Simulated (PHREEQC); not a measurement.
PHREEQC input (ion-association model, phreeqc.dat):

```
SOLUTION 1
  temp 20
  units mol/kgw
  pH 7 charge
  S(6) 0.0039
  Ca 0.0039
END
```

Output:

```
Initial solution 1.

-----------------------------Solution composition------------------------------

	Elements           Molality       Moles

	Ca                3.900e-03   3.900e-03
	S(6)              3.900e-03   3.900e-03

----------------------------Description of solution----------------------------

                                       pH  =   7.105      Charge balance
                                       pe  =   4.000
    Specific Conductance (µS/cm,  20°C)  = 677
                        Density (g/cm³)  =   0.99874
                               Volume (L)  =   1.00179
                        Activity of water  =   1.000
                 Ionic strength (mol/kgw)  =   1.274e-02
                       Mass of water (kg)  =   1.000e+00
                 Total alkalinity (eq/kg)  =   2.189e-18
                       Temperature (°C)  =  20.00
                  Electrical balance (eq)  =  -7.782e-14
 Percent error, 100*(Cat-|An|)/(Cat+|An|)  =  -0.00
                               Iterations  =   4
                                  Total H  = 1.110124e+02
                                  Total O  = 5.552182e+01

----------------------------Distribution of species----------------------------

                                               Log       Log       Log    mole V
   Species          Molality    Activity  Molality  Activity     Gamma  cm³/mol

   OH-             9.790e-08   8.715e-08    -7.009    -7.060    -0.051     -4.24
   H+              8.668e-08   7.854e-08    -7.062    -7.105    -0.043      0.00
   H2O             5.551e+01   9.999e-01     1.744    -0.000     0.000     18.05
Ca            3.900e-03
   Ca+2            3.185e-03   2.053e-03    -2.497    -2.688    -0.191    -17.97
   CaSO4           7.153e-04   7.174e-04    -3.146    -3.144     0.001      7.30
   CaOH+           4.860e-09   4.338e-09    -8.313    -8.363    -0.049     (0)
   CaHSO4+         3.874e-10   3.458e-10    -9.412    -9.461    -0.049     (0)
H(0)          9.161e-26
   H2              4.581e-26   4.594e-26   -25.339   -25.338     0.001     28.61
O(0)          0.000e+00
   O2              0.000e+00   0.000e+00   -43.347   -43.346     0.001     29.98
S(6)          3.900e-03
   SO4-2           3.185e-03   2.041e-03    -2.497    -2.690    -0.193     14.09
   CaSO4           7.153e-04   7.174e-04    -3.146    -3.144     0.001      7.30
   HSO4-           1.569e-08   1.401e-08    -7.804    -7.854    -0.049     39.98
   CaHSO4+         3.874e-10   3.458e-10    -9.412    -9.461    -0.049     (0)

------------------------------Saturation indices-------------------------------

  Phase               SI** log IAP   log K(293 K,   1 atm)

  Gypsum           -0.80     -5.38   -4.58  CaSO4:2H2O
  H2(g)           -22.25    -25.34   -3.09  H2
  H2O(g)           -1.63     -0.00    1.63  H2O
  O2(g)           -40.49    -43.35   -2.85  O2

**For a gas, SI = log10(fugacity). Fugacity = pressure * phi / 1 atm.
  For ideal gases, phi = 1.
```

Precipitation was switched off in this run. Rows of some solids may be left out of the saturation table. The pe isn't typed and stays at its default of 4, so the indices of metals, sulfur and redox gases mean little.
